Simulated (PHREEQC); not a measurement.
## Acid rinse or clean: an equilibrium model

Make-up at 25 °C: 0.036 mol HCl, 0.00011 mol FeCl3 and 0.037 mol KCl per kg of water. It is in equilibrium with CO2 at log p = -1 (atm). Otherwise closed; pH follows from the charge balance.

The numbers come from PHREEQC with the ion-association model, phreeqc.dat.

### Question
Give the saturation index SI = log(IAP/K) of Goethite (FeOOH), Sylvite (KCl), Fe(OH)3(a) (Fe(OH)3), Hematite (Fe2O3), before anything precipitates. Which could form?

### Answer
Goethite +0.59; Sylvite -3.67; Fe(OH)3(a) -5.30; Hematite +3.19. Supersaturated: Goethite, Hematite. (pH 1.52.)
